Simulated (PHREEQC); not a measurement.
Metal-bearing waste water: speciation

A solution holds 0.0019 mol/kgw FeCl3 and 0.034 mol/kgw NaCl, at 25 °C. Closed to the air; pH follows from the charge balance.

The numbers come from PHREEQC with the ion-association model, phreeqc.dat.

Question: Give the saturation index SI = log(IAP/K) of Fe(OH)3(a) (Fe(OH)3), Hematite (Fe2O3), before anything precipitates. Which could form?

Answer: Fe(OH)3(a) -0.26; Hematite +13.27. Supersaturated: Hematite. (pH 2.89.)
